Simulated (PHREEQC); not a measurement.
Consider water at 25 °C with 32 mmol/kgw NH3, 0.6 mmol/kgw Na2SiO3 and 10 mmol/kgw K2CO3. Closed to the air; pH follows from the charge balance.

Model: ion-association model, phreeqc.dat, run in PHREEQC.

Problem. Give the saturation index SI = log(IAP/K) of SiO2(a) (SiO2), Quartz (SiO2), Chalcedony (SiO2), before anything precipitates. Which could form?

Solution. SiO2(a) -1.96; Quartz -0.69; Chalcedony -1.12. All of them are undersaturated. (pH 11.19.)

A positive SI says that a solid can form, not how fast.
